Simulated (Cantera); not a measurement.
A Cantera script and what it prints.

```python
import numpy as np
import cantera as ct

gas_names = """
    C CF CF2 CF3 CF4 C2 C2F2 C2F4 C3 C4 C5 F F2
""".split()
cond_names = """
    C(gr)
""".split()


# ... load() reads the species with a 1 bar reference pressure and builds the phases ...
atoms = {
    'C2F6': {'C': 2, 'F': 6},
    'F2': {'F': 2},
}
top_T = {'C(gr)': 4500}  # K; cautious upper limits of use, not melting points


# ... equilibrate(T, P, feed) seeds the gas with the atoms and calls Mixture.equilibrate('TP', solver="vcs", rtol=1e-11, max_steps=5000) ...
results = []
feed = {'C2F6': 1, 'F2': 0.012}  # mol
T = 1925  # K
P = 17000  # Pa
mix = equilibrate(T, P, feed)
results.append((T, P, feed, dict(zip(mix.species_names, mix.species_moles))))
x = sorted(zip(gas.X, gas.species_names), reverse=True)
print(f"T = {T:g} K  P = {P:g} Pa  gas = {mix.phase_moles(0):.4g} mol")
print("   x: " + "  ".join(f"{s} {v:.3e}" for v, s in x if v > 1e-05))
print("   condensed (mol): " + ("  ".join(f"{mix.phase(i).name} {mix.phase_moles(i):.4g}"
      for i in range(1, mix.n_phases) if mix.phase_moles(i) > 1e-12) or "none"))
```

It prints:

```
T = 1925 K  P = 17000 Pa  gas = 1.52 mol
   x: CF4 9.813e-01  CF2 1.404e-02  CF3 2.632e-03  F 2.021e-03
   condensed (mol): C(gr) 0.4831
```

These are equilibrium values from Cantera (NASA tables, ideal gas, pure condensed phases), not measurements of a reactor. The feed counts by its element totals alone. Gases not in the tables: C2F6 and larger saturated fluorocarbons.
